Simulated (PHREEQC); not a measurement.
0.094 mol of Quartz (SiO2) reacts with 1 kg of water holding 0.00013 mol/kgw NaCl at 10 °C by the database's rate law, with 59 m² per mol, salt factor 1.2. O2 is buffered at 0.21 atm. CO2 is held at log p = -0.5 (atm). Only these solids could form: Halite.

Computed with PHREEQC (ion-association model, phreeqc.dat).

| time (s) | pH | dissolved Si (mol/kgw) | SI of Quartz |
|---|---|---|---|
| 125000 | 4.12 | 2.47e-9 | -4.39 |
| 250000 | 4.12 | 4.94e-9 | -4.09 |
| 375000 | 4.12 | 7.41e-9 | -3.92 |
| 500000 | 4.12 | 9.88e-9 | -3.79 |
| 625000 | 4.12 | 1.24e-8 | -3.69 |
| 750000 | 4.12 | 1.48e-8 | -3.62 |
| 875000 | 4.12 | 1.73e-8 | -3.55 |
| 1120000 | 4.12 | 2.22e-8 | -3.44 |
| 1250000 | 4.12 | 2.47e-8 | -3.39 |
| 1380000 | 4.12 | 2.72e-8 | -3.35 |
| 1500000 | 4.12 | 2.96e-8 | -3.31 |
| 1620000 | 4.12 | 3.21e-8 | -3.28 |
| 1750000 | 4.12 | 3.46e-8 | -3.25 |
| 1880000 | 4.12 | 3.70e-8 | -3.22 |
| 2000000 | 4.12 | 3.95e-8 | -3.19 |

Species that the database lacks are ignored. At this temperature some constants are extrapolated from 25 °C, and those without enthalpy data are left unchanged.
